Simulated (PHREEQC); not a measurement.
PHREEQC input (ion-association model, wateq4f.dat):

```
SOLUTION 1
  temp 25
  units mmol/kgw
  pH 2.33
  pe 9.5
  Na 7.83
  K 0.000665
  Ca 6.57
  Mg 0.138
  Cl 6.64
  S(6) 11.8
  Cu(2) 0.603
END
```

Output (species under 1e-12 mol/kgw left out):

```
Initial solution 1.

-----------------------------Solution composition------------------------------

	Elements           Molality       Moles

	Ca                6.570e-03   6.570e-03
	Cl                6.640e-03   6.640e-03
	Cu(2)             6.030e-04   6.030e-04
	K                 6.650e-07   6.650e-07
	Mg                1.380e-04   1.380e-04
	Na                7.830e-03   7.830e-03
	S(6)              1.180e-02   1.180e-02

----------------------------Description of solution----------------------------

                                       pH  =   2.330
                                       pe  =   9.500
                        Activity of water  =   0.999
                 Ionic strength (mol/kgw)  =   3.649e-02
                       Mass of water (kg)  =   1.000e+00
                 Total alkalinity (eq/kg)  =  -7.509e-03
                       Temperature (°C)  =  25.00
                  Electrical balance (eq)  =  -2.779e-04
 Percent error, 100*(Cat-|An|)/(Cat+|An|)  =  -0.59
                               Iterations  =   4
                                  Total H  = 1.110199e+02
                                  Total O  = 5.555342e+01

----------------------------Distribution of species----------------------------

                                               Log       Log       Log    mole V
   Species          Molality    Activity  Molality  Activity     Gamma  cm³/mol

   H+              5.398e-03   4.677e-03    -2.268    -2.330    -0.062      0.00
   OH-             2.571e-12   2.139e-12   -11.590   -11.670    -0.080     (0)
   H2O             5.551e+01   9.994e-01     1.744    -0.000     0.000     18.07
Ca            6.570e-03
   Ca+2            4.705e-03   2.410e-03    -2.327    -2.618    -0.291     (0)
   CaSO4           1.806e-03   1.821e-03    -2.743    -2.740     0.004     (0)
   CaHSO4+         5.946e-05   4.989e-05    -4.226    -4.302    -0.076     (0)
Cl            6.640e-03
   Cl-             6.636e-03   5.528e-03    -2.178    -2.257    -0.079     (0)
   CuCl+           3.970e-06   3.318e-06    -5.401    -5.479    -0.078     (0)
   CuCl2           9.768e-09   9.851e-09    -8.010    -8.007     0.004     (0)
Cu(2)         6.030e-04
   Cu+2            4.280e-04   2.230e-04    -3.369    -3.652    -0.283     (0)
   CuSO4           1.710e-04   1.725e-04    -3.767    -3.763     0.004     (0)
   CuCl+           3.970e-06   3.318e-06    -5.401    -5.479    -0.078     (0)
   CuCl2           9.768e-09   9.851e-09    -8.010    -8.007     0.004     (0)
   CuOH+           5.701e-10   4.765e-10    -9.244    -9.322    -0.078     (0)
K             6.650e-07
   K+              6.480e-07   5.398e-07    -6.188    -6.268    -0.079     (0)
   KSO4-           1.699e-08   1.437e-08    -7.770    -7.843    -0.073     (0)
Mg            1.380e-04
   Mg+2            9.455e-05   4.935e-05    -4.024    -4.307    -0.282     (0)
   MgSO4           4.345e-05   4.381e-05    -4.362    -4.358     0.004     (0)
Na            7.830e-03
   Na+             7.685e-03   6.464e-03    -2.114    -2.190    -0.075     (0)
   NaSO4-          1.451e-04   1.227e-04    -3.838    -3.911    -0.073     (0)
S(6)          1.180e-02
   SO4-2           7.524e-03   3.787e-03    -2.124    -2.422    -0.298     (0)
   HSO4-           2.052e-03   1.722e-03    -2.688    -2.764    -0.076     (0)
   CaSO4           1.806e-03   1.821e-03    -2.743    -2.740     0.004     (0)
   CuSO4           1.710e-04   1.725e-04    -3.767    -3.763     0.004     (0)
   NaSO4-          1.451e-04   1.227e-04    -3.838    -3.911    -0.073     (0)
   CaHSO4+         5.946e-05   4.989e-05    -4.226    -4.302    -0.076     (0)
   MgSO4           4.345e-05   4.381e-05    -4.362    -4.358     0.004     (0)
   KSO4-           1.699e-08   1.437e-08    -7.770    -7.843    -0.073     (0)

------------------------------Saturation indices-------------------------------

  Phase               SI** log IAP   log K(298 K,   1 atm)

  Antlerite       -12.35     -4.06    8.29  Cu3(OH)4SO4
  Atacamite        -9.91     -2.57    7.34  Cu2(OH)3Cl
  Brochantite     -18.39     -3.05   15.34  Cu4(OH)6SO4
  Brucite         -16.49      0.35   16.84  Mg(OH)2
  Chalcanthite     -3.43     -6.07   -2.64  CuSO4:5H2O
  Cu(OH)2          -7.63      1.01    8.64  Cu(OH)2
  CuOCuSO4        -16.60     -5.07   11.53  CuO:CuSO4
  CuSO4            -9.08     -6.07    3.01  CuSO4
  Epsomite         -4.59     -6.73   -2.14  MgSO4:7H2O
  Gypsum           -0.46     -5.04   -4.58  CaSO4:2H2O
  H2(g)           -23.66    -26.81   -3.15  H2
  H2O(g)           -1.51     -0.00    1.51  H2O
  Halite           -6.03     -4.45    1.58  NaCl
  Langite         -19.84     -3.05   16.79  Cu4(OH)6SO4:H2O
  Melanothallite  -11.90     -8.17    3.73  CuCl2
  Mirabilite       -5.69     -6.80   -1.11  Na2SO4:10H2O
  O2(g)           -35.87    -38.76   -2.89  O2
  Portlandite     -20.76      2.04   22.80  Ca(OH)2
  Tenorite         -6.61      1.01    7.62  CuO
  Thenardite       -6.62     -6.80   -0.18  Na2SO4

**For a gas, SI = log10(fugacity). Fugacity = pressure * phi / 1 atm.
  For ideal gases, phi = 1.
```

Precipitation was switched off in this run. Rows of some solids may be left out of the saturation table.
